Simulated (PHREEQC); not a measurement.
Part of a PHREEQC output (ion-association model, phreeqc.dat) (species under 1e-09 mol/kgw left out):

```
Initial solution 1.

-----------------------------Solution composition------------------------------

	Elements           Molality       Moles

	C(4)              2.300e-04   2.300e-04
	Fe(2)             9.200e-02   9.200e-02
	Na                2.300e-04   2.300e-04
	S(6)              9.200e-02   9.200e-02

----------------------------Description of solution----------------------------

                                       pH  =   6.829      Charge balance
                                       pe  =   4.000
    Specific Conductance (µS/cm,  11°C)  = 6408
                        Density (g/cm³)  =   1.01270
                               Volume (L)  =   1.00128
                        Activity of water  =   0.997
                 Ionic strength (mol/kgw)  =   2.206e-01
                       Mass of water (kg)  =   1.000e+00
                 Total alkalinity (eq/kg)  =   2.300e-04
                       Total CO2 (mol/kg)  =   2.300e-04
                       Temperature (°C)  =  11.00
                  Electrical balance (eq)  =  -8.027e-10
 Percent error, 100*(Cat-|An|)/(Cat+|An|)  =  -0.00
                               Iterations  =   7
                                  Total H  = 1.110127e+02
                                  Total O  = 5.587490e+01

----------------------------Distribution of species----------------------------

                                               Log       Log       Log    mole V
   Species          Molality    Activity  Molality  Activity     Gamma  cm³/mol

   H+              1.860e-07   1.483e-07    -6.731    -6.829    -0.098      0.00
   OH-             3.071e-08   2.162e-08    -7.513    -7.665    -0.152     -4.32
   H2O             5.551e+01   9.975e-01     1.744    -0.001     0.000     18.02
C(4)          2.300e-04
   FeHCO3+         1.301e-04   9.725e-05    -3.886    -4.012    -0.126     (0)
   HCO3-           7.303e-05   5.437e-05    -4.136    -4.265    -0.128     24.26
   CO2             2.184e-05   2.298e-05    -4.661    -4.639     0.022     33.72
   FeCO3           5.004e-06   5.265e-06    -5.301    -5.279     0.022     (0)
   CO3-2           3.994e-08   1.227e-08    -7.399    -7.911    -0.513     -5.41
   NaHCO3          5.064e-09   5.328e-09    -8.296    -8.273     0.022      1.80
Fe(2)         9.200e-02
   Fe+2            5.502e-02   1.789e-02    -1.260    -1.747    -0.488    -22.36
   FeSO4           3.683e-02   3.875e-02    -1.434    -1.412     0.022     37.26
   FeHCO3+         1.301e-04   9.725e-05    -3.886    -4.012    -0.126     (0)
   FeOH+           1.723e-05   1.270e-05    -4.764    -4.896    -0.133     (0)
   FeCO3           5.004e-06   5.265e-06    -5.301    -5.279     0.022     (0)
   FeHSO4+         4.960e-08   3.708e-08    -7.305    -7.431    -0.126     (0)
Na            2.300e-04
   Na+             2.143e-04   1.603e-04    -3.669    -3.795    -0.126     -1.77
   NaSO4-          1.567e-05   1.167e-05    -4.805    -4.933    -0.128     17.79
   NaHCO3          5.064e-09   5.328e-09    -8.296    -8.273     0.022      1.80
S(6)          9.200e-02
   SO4-2           5.515e-02   1.594e-02    -1.258    -1.798    -0.539     13.44
   FeSO4           3.683e-02   3.875e-02    -1.434    -1.412     0.022     37.26
   NaSO4-          1.567e-05   1.167e-05    -4.805    -4.933    -0.128     17.79
   HSO4-           2.307e-07   1.724e-07    -6.637    -6.763    -0.126     39.37
   FeHSO4+         4.960e-08   3.708e-08    -7.305    -7.431    -0.126     (0)

------------------------------Saturation indices-------------------------------

  Phase               SI** log IAP   log K(284 K,   1 atm)

  CO2(g)           -3.35     -4.64   -1.28  CO2
  H2(g)           -21.69    -24.74   -3.06  H2
  H2O(g)           -1.88     -0.00    1.88  H2O
  Melanterite      -1.16     -3.55   -2.40  FeSO4:7H2O
  O2(g)           -44.86    -47.63   -2.78  O2
  Siderite          1.14     -9.66  -10.80  FeCO3

**For a gas, SI = log10(fugacity). Fugacity = pressure * phi / 1 atm.
  For ideal gases, phi = 1.
```

Question: What share of the Na does its main species hold, and what mean charge does dissolved Na carry?

Answer: Na+ holds 93 % of the Na; over all its species the charge per Na is 0.86.

This is a speciation only: nothing precipitates in the calculation. Saturation is exceeded, for instance for Siderite; the values hold only as long as no solid forms. Away from 25 °C the constants follow the database's enthalpies or fits; those with neither stay at their 25 °C values. Rows of some solids may be left out of the saturation table. The pe isn't typed and stays at its default of 4, so the indices of metals, sulfur and redox gases mean little. Solids whose constants lack an enthalpy keep their 25 °C log K in the table.
